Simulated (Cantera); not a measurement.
**Ignition delay**

Mixture: 2.85 % C2H4, 20.4 % O2, 76.8 % N2, equivalence ratio 0.42, at 0.430 bar, adiabatic and at constant pressure. Ignition delay is the time to a rise of 400 K.

Computed with Cantera and GRI-Mech 3.0 (53 species, 325 reactions). GRI-Mech 3.0 was tuned for natural gas; its chemistry of ethylene as a main component is partial and can be far from experiment. Where the delays flatten at high temperature, the 400 K rule measures the pace of heat release, not the induction time.

| T0 (K) | delay (ms) |
|---|---|
| 1225 | 0.437 |
| 1275 | 0.305 |
| 1325 | 0.227 |
| 1375 | 0.175 |
| 1425 | 0.140 |
| 1475 | 0.114 |
| 1525 | 0.0946 |
| 1575 | 0.0797 |
| 1625 | 0.0681 |

```
Property                                                Value
--------------------------------------------------  ---------
apparent activation energy between 1525 and 1625 K  68 kJ/mol
```
